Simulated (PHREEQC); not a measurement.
Part of a PHREEQC output (ion-association model, phreeqc.dat) (species under 1e-09 mol/kgw left out):

```
Initial solution 1.

-----------------------------Solution composition------------------------------

	Elements           Molality       Moles

	F                 3.210e-02   3.210e-02
	N(-3)             2.800e-02   2.800e-02

----------------------------Description of solution----------------------------

                                       pH  =   3.950      Charge balance
                                       pe  =   4.000
    Specific Conductance (µS/cm,  20°C)  = 2907
                        Density (g/cm³)  =   0.99880
                               Volume (L)  =   1.00232
                        Activity of water  =   0.999
                 Ionic strength (mol/kgw)  =   2.813e-02
                       Mass of water (kg)  =   1.000e+00
                 Total alkalinity (eq/kg)  =  -4.100e-03
                       Temperature (°C)  =  20.00
                  Electrical balance (eq)  =  -1.687e-12
 Percent error, 100*(Cat-|An|)/(Cat+|An|)  =  -0.00
                               Iterations  =   8
                                  Total H  = 1.111285e+02
                                  Total O  = 5.550622e+01

----------------------------Distribution of species----------------------------

                                               Log       Log       Log    mole V
   Species          Molality    Activity  Molality  Activity     Gamma  cm³/mol

   H+              1.279e-04   1.122e-04    -3.893    -3.950    -0.057      0.00
   H2O             5.551e+01   9.990e-01     1.744    -0.000     0.000     18.05
F             3.210e-02
   F-              2.776e-02   2.357e-02    -1.557    -1.628    -0.071     -1.26
   HF              3.604e-03   3.627e-03    -2.443    -2.440     0.003     12.26
   HF2-            3.682e-04   3.145e-04    -3.434    -3.502    -0.068     21.93
N(-3)         2.800e-02
   NH4+            2.800e-02   2.358e-02    -1.553    -1.627    -0.075     17.90
   NH3             8.307e-08   8.361e-08    -7.081    -7.078     0.003     24.19

------------------------------Saturation indices-------------------------------

  Phase               SI** log IAP   log K(293 K,   1 atm)

  H2(g)           -15.94    -19.03   -3.09  H2
  H2O(g)           -1.63     -0.00    1.63  H2O
  NH3(g)           -8.98     -7.08    1.90  NH3
  O2(g)           -53.11    -55.97   -2.85  O2

**For a gas, SI = log10(fugacity). Fugacity = pressure * phi / 1 atm.
  For ideal gases, phi = 1.
```

What share of the F does its main species hold, and what mean charge does dissolved F carry?

F- holds 86 % of the F; over all its species the charge per F is -0.88.

Precipitation was switched off in this run. Complexes and solids missing from the database can't appear. Rows of some solids may be left out of the saturation table. The pe isn't typed and stays at its default of 4, so the indices of metals, sulfur and redox gases mean little.
